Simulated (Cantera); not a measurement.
What does this Cantera script print?

```python
import numpy as np
import cantera as ct

gas_names = [...]  # 123 gases of nasa_gas.yaml made of C, H, O, Si
cond_names = """
    C(gr) C6H6(L) C7H8(L) C8H18(L),n-octa H2O(s) H2O(L) Si(cr) Si(L) SiC(b) SiO2(Lqz) SiO2(hqz) SiO2(L)
""".split()


# ... load() reads the species with a 1 bar reference pressure and builds the phases ...
atoms = {
    'Si': {'Si': 1},
    'CO2': {'C': 1, 'O': 2},
    'H2': {'H': 2},
}
top_T = {'C(gr)': 4500, 'SiC(b)': 3050}  # K; cautious upper limits of use, not melting points


# ... equilibrate(T, P, feed) seeds the gas with the atoms and calls Mixture.equilibrate('TP', solver="vcs", rtol=1e-11, max_steps=5000) ...
results = []
P = 1000  # Pa
for T in [1098, 1148, 1198, 1248, 1298, 1348, 1398, 1448, 1498, 1548]:
    for m in [0.026, 0.047, 0.084, 0.15, 0.27, 0.48, 0.87, 1.6, 2.8]:
        feed = {'Si': 1, 'CO2': m, 'H2': 1}  # mol
        mix = equilibrate(T, P, feed)
        results.append((T, P, feed, dict(zip(mix.species_names, mix.species_moles))))

for T, P, feed, n in results:
    print(f"{T:7g} {feed['CO2']:10.4g}  " + (" + ".join(c for c in cond_names if n.get(c, 0) > 1e-12) or "gas only"))
```

It prints:

```
   1098      0.026  Si(cr) + SiC(b) + SiO2(hqz)
   1098      0.047  Si(cr) + SiC(b) + SiO2(hqz)
   1098      0.084  Si(cr) + SiC(b) + SiO2(hqz)
   1098       0.15  Si(cr) + SiC(b) + SiO2(hqz)
   1098       0.27  Si(cr) + SiC(b) + SiO2(hqz)
   1098       0.48  Si(cr) + SiC(b) + SiO2(hqz)
   1098       0.87  C(gr) + SiC(b) + SiO2(hqz)
   1098        1.6  C(gr) + SiO2(hqz)
   1098        2.8  SiO2(hqz)
   1148      0.026  Si(cr) + SiC(b) + SiO2(hqz)
   1148      0.047  Si(cr) + SiC(b) + SiO2(hqz)
   1148      0.084  Si(cr) + SiC(b) + SiO2(hqz)
   1148       0.15  Si(cr) + SiC(b) + SiO2(hqz)
   1148       0.27  Si(cr) + SiC(b) + SiO2(hqz)
   1148       0.48  Si(cr) + SiC(b) + SiO2(hqz)
   1148       0.87  C(gr) + SiC(b) + SiO2(hqz)
   1148        1.6  C(gr) + SiO2(hqz)
   1148        2.8  SiO2(hqz)
   1198      0.026  Si(cr) + SiC(b) + SiO2(hqz)
   1198      0.047  Si(cr) + SiC(b) + SiO2(hqz)
   1198      0.084  Si(cr) + SiC(b) + SiO2(hqz)
   1198       0.15  Si(cr) + SiC(b) + SiO2(hqz)
   1198       0.27  Si(cr) + SiC(b) + SiO2(hqz)
   1198       0.48  Si(cr) + SiC(b) + SiO2(hqz)
   1198       0.87  C(gr) + SiC(b) + SiO2(hqz)
   1198        1.6  C(gr) + SiO2(hqz)
   1198        2.8  SiO2(hqz)
   1248      0.026  Si(cr) + SiC(b) + SiO2(hqz)
   1248      0.047  Si(cr) + SiC(b) + SiO2(hqz)
   1248      0.084  Si(cr) + SiC(b) + SiO2(hqz)
   1248       0.15  Si(cr) + SiC(b) + SiO2(hqz)
   1248       0.27  Si(cr) + SiC(b) + SiO2(hqz)
   1248       0.48  Si(cr) + SiC(b) + SiO2(hqz)
   1248       0.87  C(gr) + SiC(b) + SiO2(hqz)
   1248        1.6  C(gr) + SiO2(hqz)
   1248        2.8  SiO2(hqz)
   1298      0.026  Si(cr) + SiC(b) + SiO2(hqz)
   1298      0.047  Si(cr) + SiC(b) + SiO2(hqz)
   1298      0.084  Si(cr) + SiC(b) + SiO2(hqz)
   1298       0.15  Si(cr) + SiC(b) + SiO2(hqz)
   1298       0.27  Si(cr) + SiC(b) + SiO2(hqz)
   1298       0.48  Si(cr) + SiC(b) + SiO2(hqz)
   1298       0.87  C(gr) + SiC(b) + SiO2(hqz)
   1298        1.6  C(gr) + SiO2(hqz)
   1298        2.8  SiO2(hqz)
   1348      0.026  Si(cr) + SiC(b) + SiO2(hqz)
   1348      0.047  Si(cr) + SiC(b) + SiO2(hqz)
   1348      0.084  Si(cr) + SiC(b) + SiO2(hqz)
   1348       0.15  Si(cr) + SiC(b) + SiO2(hqz)
   1348       0.27  Si(cr) + SiC(b) + SiO2(hqz)
   1348       0.48  Si(cr) + SiC(b) + SiO2(hqz)
   1348       0.87  C(gr) + SiC(b) + SiO2(hqz)
   1348        1.6  C(gr) + SiO2(hqz)
   1348        2.8  SiO2(hqz)
   1398      0.026  Si(cr) + SiC(b) + SiO2(hqz)
   1398      0.047  Si(cr) + SiC(b) + SiO2(hqz)
   1398      0.084  Si(cr) + SiC(b) + SiO2(hqz)
   1398       0.15  Si(cr) + SiC(b) + SiO2(hqz)
   1398       0.27  Si(cr) + SiC(b) + SiO2(hqz)
   1398       0.48  Si(cr) + SiC(b) + SiO2(hqz)
   1398       0.87  SiC(b) + SiO2(hqz)
   1398        1.6  C(gr) + SiO2(hqz)
   1398        2.8  SiO2(hqz)
   1448      0.026  Si(cr) + SiC(b) + SiO2(hqz)
   1448      0.047  Si(cr) + SiC(b) + SiO2(hqz)
   1448      0.084  Si(cr) + SiC(b) + SiO2(hqz)
   1448       0.15  Si(cr) + SiC(b) + SiO2(hqz)
   1448       0.27  Si(cr) + SiC(b) + SiO2(hqz)
   1448       0.48  Si(cr) + SiC(b) + SiO2(hqz)
   1448       0.87  SiC(b) + SiO2(hqz)
   1448        1.6  SiC(b) + SiO2(hqz)
   1448        2.8  SiO2(hqz)
   1498      0.026  Si(cr) + SiC(b)
   1498      0.047  Si(cr) + SiC(b) + SiO2(hqz)
   1498      0.084  Si(cr) + SiC(b) + SiO2(hqz)
   1498       0.15  Si(cr) + SiC(b) + SiO2(hqz)
   1498       0.27  Si(cr) + SiC(b) + SiO2(hqz)
   1498       0.48  Si(cr) + SiC(b) + SiO2(hqz)
   1498       0.87  SiC(b) + SiO2(hqz)
   1498        1.6  SiC(b) + SiO2(hqz)
   1498        2.8  SiO2(hqz)
   1548      0.026  Si(cr) + SiC(b)
   1548      0.047  Si(cr) + SiC(b)
   1548      0.084  Si(cr) + SiC(b) + SiO2(hqz)
   1548       0.15  Si(cr) + SiC(b) + SiO2(hqz)
   1548       0.27  Si(cr) + SiC(b) + SiO2(hqz)
   1548       0.48  SiC(b) + SiO2(hqz)
   1548       0.87  SiC(b) + SiO2(hqz)
   1548        1.6  SiC(b) + SiO2(hqz)
   1548        2.8  SiO2(hqz)
```

Cantera equilibrium calculation (NASA polynomials, part measured and part estimated; ideal gas, pure solids and liquids). Mutual solubility and eutectic melting of coexisting phases are not modelled. The tables hold silica as quartz up to 1696 K and as liquid above; real silica turns to tridymite and cristobalite and melts near 1996 K.
